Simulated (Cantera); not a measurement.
What does this Cantera script print?

```python
import numpy as np
import cantera as ct

gas_names = """
    C CF CF2 CF3 CF4 CH CHF3 CH2 CH2F2 CH3 CH3F CH4 C2 C2F2 C2F4 C2H C2HF C2H2,acetylene C2H2,vinylidene
    C2H3,vinyl C2H4 C2H5 C2H6 C3 C3H3,propargyl C3H4,allene C3H4,propyne C3H4,cyclo- C3H5,allyl
    C3H6,propylene C3H6,cyclo- C3H7,n-propyl C3H7,i-propyl C3H8 C4 C4H2 C4H4,1,3-cyclo- C4H6,butadiene
    C4H6,2-butyne C4H6,cyclo- C4H8,1-butene C4H8,cis2-buten C4H8,tr2-butene C4H8,isobutene C4H8,cyclo-
    C4H9,n-butyl C4H9,i-butyl C4H9,s-butyl C4H9,t-butyl C4H10,isobutane C4H10,n-butane C5 C5H6,1,3cyclo-
    C5H8,cyclo- C5H10,1-pentene C5H10,cyclo- C5H11,pentyl C5H11,t-pentyl C5H12,n-pentane C5H12,i-pentane
    CH3C(CH3)2CH3 C6H2 C6H5,phenyl C6H6 C6H10,cyclo- C6H12,1-hexene C6H12,cyclo- C6H13,n-hexyl
    C7H7,benzyl C7H8 C7H14,1-heptene C7H15,n-heptyl C7H16,n-heptane C8H8,styrene C8H10,ethylbenz
    C8H16,1-octene C8H17,n-octyl C8H18,isooctane C8H18,n-octane C9H19,n-nonyl C10H8,naphthale
    C10H21,n-decyl C12H9,o-bipheny C12H10,bipheny F F2 H HF H2 H2F2 H3F3 H4F4 H5F5 H6F6 H7F7
""".split()
cond_names = """
    C(gr) C6H6(L) C7H8(L) C8H18(L),n-octa
""".split()


def load(file, names, dense=False):
    # The tables refer to 1 bar. Condensed volumes are neglected.
    table = {s.name: s for s in ct.Species.list_from_file(file)}
    out = []
    for n in names:
        d = dict(table[n].input_data)
        d["thermo"] = dict(d["thermo"], **{"reference-pressure": 1e5})
        if dense:
            d["equation-of-state"] = {"model": "constant-volume", "density": "1e6 g/cm^3"}
        out.append(ct.Species.from_dict(d))
    return out


gas = ct.Solution(thermo="ideal-gas", species=load("nasa_gas.yaml", gas_names))
cond = {s.name: ct.Solution(thermo="fixed-stoichiometry", species=[s], name=s.name)
        for s in load("nasa_condensed.yaml", cond_names, dense=True)}
atoms = {
    'CF4': {'C': 1, 'F': 4},
    'CH4': {'C': 1, 'H': 4},
    'H2': {'H': 2},
}
top_T = {'C(gr)': 4500}  # K; cautious upper limits of use, not melting points


def equilibrate(T, P, feed):
    n = {}
    for name, mol in feed.items():
        for a, k in atoms[name].items():
            n[a] = n.get(a, 0.0) + k * mol
    gas.TPX = T, P, n
    mass = sum(n.values()) * gas.mean_molecular_weight
    gas.equilibrate("TP")
    valid = [c for c in cond.values() if c.min_temp <= T <= top_T.get(c.name, c.max_temp)]
    mix = ct.Mixture([(gas, mass / gas.mean_molecular_weight)] + [(c, 0.0) for c in valid])
    mix.T, mix.P = T, P
    mix.equilibrate("TP", solver="vcs", rtol=1e-11, max_steps=5000)
    return mix


results = []
feed = {'CF4': 1, 'CH4': 0.18, 'H2': 4.4}  # mol
P = 530  # Pa
for T in [1675, 1875, 2075, 2275, 2475, 2675, 2875]:
    mix = equilibrate(T, P, feed)
    results.append((T, P, feed, dict(zip(mix.species_names, mix.species_moles))))

top = {s: max(r[3][s] / sum(r[3][g] for g in gas_names) for r in results) for s in gas_names}
cols = sorted((s for s in top if top[s] > 1e-05), key=lambda s: -top[s])[:5]
seen = [c for c in cond_names if any(r[3].get(c, 0) > 1e-12 for r in results)]
print("log10 of partial pressures in bar; condensed amounts in mol")
print(f"{'T/K':>10s}" + "".join(f"{s[:9]:>10s}" for s in cols + seen))
for T, P, feed, n in results:
    ng = sum(n[g] for g in gas_names)
    print(f"{T:10.4g}" + "".join(f"{np.log10(max(n[s] / ng * P / 1e5, 1e-99)):10.3f}" for s in cols)
          + "".join(f"{n.get(c, 0):10.4g}" for c in seen))
```

Output:

```
log10 of partial pressures in bar; condensed amounts in mol
       T/K        HF         H        H2        C3         F     C(gr)
      1675    -2.504    -5.268    -2.666   -14.727    -9.176      1.18
      1875    -2.505    -4.518    -2.669   -11.986    -7.975     1.178
      2075    -2.509    -3.916    -2.683    -9.785    -7.000     1.173
      2275    -2.519    -3.432    -2.722    -7.980    -6.189     1.161
      2475    -2.542    -3.056    -2.815    -6.474    -5.491     1.135
      2675    -2.580    -2.788    -3.003    -5.201    -4.861     1.069
      2875    -2.636    -2.635    -3.320    -4.111    -4.263       0.6
```

Cantera equilibrium calculation (NASA polynomials, part measured and part estimated; ideal gas, pure solids and liquids).
